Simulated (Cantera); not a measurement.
Standard-state values (1 bar) from the NASA 1993 polynomials, evaluated with Cantera. Values are per mole of reaction as written; species without (g) are pure solids or liquids, kept so even where they would boil at 1 bar. TiO: taken at fixed stoichiometry.

### Question
Between 300 and 1748 K, where is each reaction favourable under standard conditions?
- 4 Li + O2(g) → 2 Li2O
- 0.6667 Cr + O2(g) → 0.6667 CrO3(g)
- 2 Ba + O2(g) → 2 BaO

### Answer
- 4 Li + O2(g) → 2 Li2O: ΔG° is -1124 kJ at 300 K and -732 kJ at 1748 K; it stays negative (K > 1). ΔH° is -1182 kJ and ΔS° -257 J/K at 1748 K.
- 0.6667 Cr + O2(g) → 0.6667 CrO3(g): ΔG° is -182 kJ at 300 K and -113 kJ at 1748 K; it stays negative (K > 1). ΔH° is -204 kJ and ΔS° -52 J/K at 1748 K.
- 2 Ba + O2(g) → 2 BaO: ΔG° is -1041 kJ at 300 K and -771 kJ at 1748 K; it stays negative (K > 1). ΔH° is -1105 kJ and ΔS° -191 J/K at 1748 K.
